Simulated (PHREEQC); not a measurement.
Consider water at 25 °C with 0.0037 mol/kgw HF, 0.032 mol/kgw NH4F and 0.15 mol/kgw H2SiF6. Closed to the air; pH follows from the charge balance.

Computed with PHREEQC (ion-association model, phreeqc.dat).

Question: Give the saturation index SI = log(IAP/K) of SiO2(a) (SiO2), Quartz (SiO2), Chalcedony (SiO2), before anything precipitates. Which could form?

Answer: SiO2(a) -2.84; Quartz -1.57; Chalcedony -2.00. All of them are undersaturated. (pH 0.69.)

SiF6-2 is the database's only silicon fluoride.
